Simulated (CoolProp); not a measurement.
A simple Rankine cycle with R1234ze(E): condensing at 330.15 K, boiler at 2.88 MPa, turbine inlet 385.6 K, turbine efficiency 0.7, pump efficiency 0.6, no recuperator. Each further row changes one setting.

The numbers come from the reference Helmholtz-energy equation of state, Thol 2016 in CoolProp.

```json
[
 {"case": "as stated", "thermal efficiency (%)": "5.5", "net work (kJ/kg)": "9.46", "heat in (kJ/kg)": "172", "turbine exit temperature (K)": "(withheld)", "volume ratio over the turbine": "(withheld)"},
 {"case": "turbine inlet 405.6 K", "thermal efficiency (%)": "(withheld)", "net work (kJ/kg)": "11.3", "heat in (kJ/kg)": "200", "turbine exit temperature (K)": "375.3", "volume ratio over the turbine": "2.64"},
 {"case": "condensing temperature 322.15 K", "thermal efficiency (%)": "(withheld)", "net work (kJ/kg)": "12.1", "heat in (kJ/kg)": "(withheld)", "turbine exit temperature (K)": "(withheld)", "volume ratio over the turbine": "3.47"},
 {"case": "boiler pressure 2.02 MPa", "thermal efficiency (%)": "3.7", "net work (kJ/kg)": "6.98", "heat in (kJ/kg)": "(withheld)", "turbine exit temperature (K)": "(withheld)", "volume ratio over the turbine": "1.78"},
 {"case": "turbine efficiency 0.6", "thermal efficiency (%)": "4.5", "net work (kJ/kg)": "7.72", "heat in (kJ/kg)": "172", "turbine exit temperature (K)": "353.0", "volume ratio over the turbine": "2.83"}
]
```

Some entries are withheld; supply them.


- as stated, turbine exit temperature (K): 351.4
- as stated, volume ratio over the turbine: 2.80
- turbine inlet 405.6 K, thermal efficiency (%): 5.6
- condensing temperature 322.15 K, thermal efficiency (%): 6.6
- condensing temperature 322.15 K, heat in (kJ/kg): 184
- condensing temperature 322.15 K, turbine exit temperature (K): 345.5
- boiler pressure 2.02 MPa, heat in (kJ/kg): 188
- boiler pressure 2.02 MPa, turbine exit temperature (K): 368.3
